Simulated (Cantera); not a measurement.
**Adiabatic ignition**

An adiabatic, constant-pressure homogeneous reactor starts with CH4 : O2 : N2 = 1 : 1.82 : 6.73 (molar parts), equivalence ratio 1.1, at 1275 K and 0.360 bar.

Model: GRI-Mech 3.0 (53 species, 325 reactions), integrated in Cantera.

| t (s) | T (K) | x CH4 | x O2 | x CO | x HCO | x H2O2 | x CH2O | x C2H |
|---|---|---|---|---|---|---|---|---|
| 1.00e-6 | 1275 | 0.105 | 0.191 | <1e-12 | <1e-12 | <1e-12 | <1e-12 | <1e-12 |
| 3.16e-6 | 1275 | 0.105 | 0.191 | <1e-12 | <1e-12 | 3.03e-12 | 3.87e-12 | <1e-12 |
| 1.00e-5 | 1275 | 0.105 | 0.191 | <1e-12 | <1e-12 | 2.99e-11 | 4.15e-11 | <1e-12 |
| 3.16e-5 | 1275 | 0.105 | 0.191 | <1e-12 | <1e-12 | 2.87e-10 | 4.33e-10 | <1e-12 |
| 0.000100 | 1275 | 0.105 | 0.191 | 1.48e-12 | <1e-12 | 2.52e-9 | 4.55e-9 | <1e-12 |
| 0.000316 | 1275 | 0.105 | 0.191 | 5.20e-11 | <1e-12 | 1.74e-8 | 5.11e-8 | <1e-12 |
| 0.00100 | 1275 | 0.105 | 0.191 | 2.47e-9 | <1e-12 | 7.20e-8 | 7.31e-7 | <1e-12 |
| 0.00316 | 1275 | 0.105 | 0.191 | 2.27e-7 | 3.35e-11 | 1.10e-7 | 1.40e-5 | <1e-12 |
| 0.0100 | 1276 | 0.104 | 0.190 | 1.70e-5 | 6.76e-10 | 2.33e-7 | 0.000154 | <1e-12 |
| 0.0316 | 1304 | 0.0990 | 0.186 | 0.00152 | 4.20e-8 | 3.99e-6 | 0.00163 | <1e-12 |
| 0.100 | 2607 | <1e-12 | 0.0120 | 0.0490 | 2.22e-8 | 9.34e-8 | 1.71e-10 | <1e-12 |
| 0.316 | 2607 | <1e-12 | 0.0120 | 0.0490 | 2.22e-8 | 9.34e-8 | 1.71e-10 | <1e-12 |
| 1.00 | 2607 | <1e-12 | 0.0120 | 0.0490 | 2.22e-8 | 9.34e-8 | 1.71e-10 | <1e-12 |
| 3.16 | 2607 | <1e-12 | 0.0120 | 0.0490 | 2.22e-8 | 9.34e-8 | 1.71e-10 | <1e-12 |
| 10.0 | 2607 | <1e-12 | 0.0120 | 0.0490 | 2.22e-8 | 9.34e-8 | 1.71e-10 | <1e-12 |
x: mole fraction; the columns are a selection and need not sum to one.

```json
{
 "time_of_steepest_temperature_rise": "36.9 ms",
 "temperature at 10.0 s": "2607 K",
 "equilibrium_temperature": "2607 K",
 "x(CH4) at 10.0 s": "<1e-12 (gas-phase equilibrium <1e-12)",
 "x(O2) at 10.0 s": "0.0120 (gas-phase equilibrium 0.0120)",
 "x(CO) at 10.0 s": "0.0490 (gas-phase equilibrium 0.0490)"
}
```
